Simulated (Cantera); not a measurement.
Standard-state values (1 bar) from the NASA 1993 polynomials, evaluated with Cantera. Values are per mole of reaction as written; species without (g) are pure solids or liquids, kept so even where they would boil at 1 bar.

SO3(g) + 3 MgF2 → O3(g) + SF6(g) + 3 Mg(g)

```json
[
 {"T (K)": "300", "ΔH° (kJ)": "3131.1", "ΔS° (J/K)": "547.8", "ΔG° (kJ)": "2966.8", "log10 K": "-516.55", "condensed phases": "MgF2(s)"},
 {"T (K)": "2350", "ΔH° (kJ)": "[?]", "ΔS° (J/K)": "[?]", "ΔG° (kJ)": "[?]", "log10 K": "[?]", "condensed phases": "MgF2(l)"},
 {"T (K)": "2425", "ΔH° (kJ)": "2824.3", "ΔS° (J/K)": "321.2", "ΔG° (kJ)": "2045.5", "log10 K": "-44.06", "condensed phases": "MgF2(l)"},
 {"T (K)": "2500", "ΔH° (kJ)": "2819.2", "ΔS° (J/K)": "319.1", "ΔG° (kJ)": "2021.4", "log10 K": "-42.23", "condensed phases": "MgF2(l)"},
 {"T (K)": "2575", "ΔH° (kJ)": "2814.2", "ΔS° (J/K)": "317.1", "ΔG° (kJ)": "1997.6", "log10 K": "-40.52", "condensed phases": "MgF2(l)"},
 {"T (K)": "2650", "ΔH° (kJ)": "2809.3", "ΔS° (J/K)": "315.3", "ΔG° (kJ)": "1973.9", "log10 K": "-38.91", "condensed phases": "MgF2(l)"},
 {"T (K)": "2725", "ΔH° (kJ)": "2804.6", "ΔS° (J/K)": "313.5", "ΔG° (kJ)": "1950.3", "log10 K": "-37.38", "condensed phases": "MgF2(l)"},
 {"T (K)": "2800", "ΔH° (kJ)": "[?]", "ΔS° (J/K)": "[?]", "ΔG° (kJ)": "[?]", "log10 K": "[?]", "condensed phases": "MgF2(l)"},
 {"T (K)": "2875", "ΔH° (kJ)": "[?]", "ΔS° (J/K)": "[?]", "ΔG° (kJ)": "[?]", "log10 K": "[?]", "condensed phases": "MgF2(l)"},
 {"T (K)": "2950", "ΔH° (kJ)": "2791.0", "ΔS° (J/K)": "308.7", "ΔG° (kJ)": "1880.3", "log10 K": "-33.29", "condensed phases": "MgF2(l)"}
]
```

Question: What belongs in the gaps?

Answer: 
- 2350, ΔH° (kJ): 2829.6
- 2350, ΔS° (J/K): 323.4
- 2350, ΔG° (kJ): 2069.6
- 2350, log10 K: -46.00
- 2800, ΔH° (kJ): 2799.9
- 2800, ΔS° (J/K): 311.8
- 2800, ΔG° (kJ): 1926.8
- 2800, log10 K: -35.94
- 2875, ΔH° (kJ): 2795.4
- 2875, ΔS° (J/K): 310.2
- 2875, ΔG° (kJ): 1903.5
- 2875, log10 K: -34.58
